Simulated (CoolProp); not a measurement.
The fluid at 298.15 K and 0.688 MPa expands adiabatically to 0.0932 MPa with isentropic efficiency 0.8. The same conditions are run with several fluids, on thermodynamics alone (safety and materials aside).

Computed with CoolProp (reference Helmholtz-energy equation of state of each fluid (oxygen: Schmidt 1985; sulfur hexafluoride: Guder 2009; hydrogen sulfide: Lemmon 2006; R1123: Akasaka 2020; dry air: Lemmon 2000)). Blends and air are pseudo-pure fits.

**Question.** Rank oxygen, sulfur hexafluoride, hydrogen sulfide, R1123, dry air by work (kJ/kg), highest first.

**Answer.** dry air (104), oxygen (93.9), hydrogen sulfide (89.4), R1123 (40.2), sulfur hexafluoride (23.6)

| fluid | final temperature (K) | final phase | final density (kg/m³) |
|---|---|---|---|
| oxygen | 194.0 | gas | 1.86 |
| sulfur hexafluoride | 254.6 | gas | 6.54 |
| hydrogen sulfide | 211.2 | two-phase, vapour fraction 0.978 | 1.89 |
| R1123 | 239.1 | gas | 3.93 |
| dry air | 193.6 | gas | 1.68 |
